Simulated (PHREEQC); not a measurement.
Model water analysis in mg/kgw, 70 °C, pH 6.83, pe 10:

```
constituent          mg/kgw
------------------  -------
Na                    0.482
K                    0.0173
Ca                    0.966
Mg                     1.54
Cl                     2.27
S(6) as SO4            0.19
Alkalinity as HCO3     7.95
Si as SiO2           0.0316
F                   0.00497
Ba                    0.393
```

Valence states are taken as typed.

The numbers come from PHREEQC with the ion-association model, wateq4f.dat.

```
quantity                   before     after
-----------------------  --------  --------
HCO3- (mol/kgw)          0.000129  0.000130
CO2 (mol/kgw)             3.80e-5   3.85e-5
SO4-2 (mol/kgw)           1.90e-6   1.94e-6
MgHCO3+ (mol/kgw)         1.27e-7   9.38e-8
CO3-2 (mol/kgw)           6.92e-8   5.22e-8
MgSO4 (mol/kgw)           6.49e-8   3.14e-8
SI of Barite (BaSO4)        -1.78     -1.50
SI of Magnesite (MgCO3)     -2.81     -3.37
```

Which change was made?
A. temperature from 70 to 35 °C at the same typed pH
B. pH from 6.83 to 5.83 at the same alkalinity
C. all concentrations times 2 at the same typed pH

A, temperature from 70 to 35 °C at the same typed pH

This is a speciation only: nothing precipitates in the calculation. Away from 25 °C the constants follow the database's enthalpies or fits; those with neither stay at their 25 °C values. SiF6-2 is the database's only silicon fluoride.
